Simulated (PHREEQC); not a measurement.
PHREEQC input (ion-association model, phreeqc.dat):

```
SOLUTION 1
  temp 20
  units mol/kgw
  pH 7 charge
  K 0.222
  N(5) 0.17
  C(4) 0.0057
END
```

Output (species under 1e-10 mol/kgw left out):

```
Initial solution 1.

-----------------------------Solution composition------------------------------

	Elements           Molality       Moles

	C(4)              5.700e-03   5.700e-03
	K                 2.220e-01   2.220e-01
	N(5)              1.700e-01   1.700e-01

----------------------------Description of solution----------------------------

                                       pH  =  12.621      Charge balance
                                       pe  =   4.000
    Specific Conductance (µS/cm,  20°C)  = 25758
                        Density (g/cm³)  =   1.01149
                               Volume (L)  =   1.00867
                        Activity of water  =   0.993
                 Ionic strength (mol/kgw)  =   2.277e-01
                       Mass of water (kg)  =   1.000e+00
                 Total alkalinity (eq/kg)  =   5.200e-02
                       Total CO2 (mol/kg)  =   5.700e-03
                       Temperature (°C)  =  20.00
                  Electrical balance (eq)  =  -9.405e-13
 Percent error, 100*(Cat-|An|)/(Cat+|An|)  =  -0.00
                               Iterations  =   9
                                  Total H  = 1.110531e+02
                                  Total O  = 5.607393e+01

----------------------------Distribution of species----------------------------

                                               Log       Log       Log    mole V
   Species          Molality    Activity  Molality  Activity     Gamma  cm³/mol

   OH-             4.061e-02   2.836e-02    -1.391    -1.547    -0.156     -3.68
   H2O             5.551e+01   9.925e-01     1.744    -0.003     0.000     18.05
C(4)          5.700e-03
   CO3-2           5.687e-03   1.704e-03    -2.245    -2.769    -0.523     -3.96
   HCO3-           1.310e-05   9.695e-06    -4.883    -5.013    -0.131     25.23
K             2.220e-01
   K+              2.220e-01   1.562e-01    -0.654    -0.806    -0.153      9.19
N(5)          1.700e-01
   NO3-            1.700e-01   1.165e-01    -0.770    -0.934    -0.164     29.41

------------------------------Saturation indices-------------------------------

  Phase               SI** log IAP   log K(293 K,   1 atm)

  CO2(g)           -9.84    -11.25   -1.41  CO2
  H2(g)           -33.28    -36.37   -3.09  H2
  H2O(g)           -1.64     -0.00    1.63  H2O
  O2(g)           -18.44    -21.29   -2.85  O2

**For a gas, SI = log10(fugacity). Fugacity = pressure * phi / 1 atm.
  For ideal gases, phi = 1.
```

This is a speciation only: nothing precipitates in the calculation. Rows of some solids may be left out of the saturation table. The pe isn't typed and stays at its default of 4, so the indices of metals, sulfur and redox gases mean little.
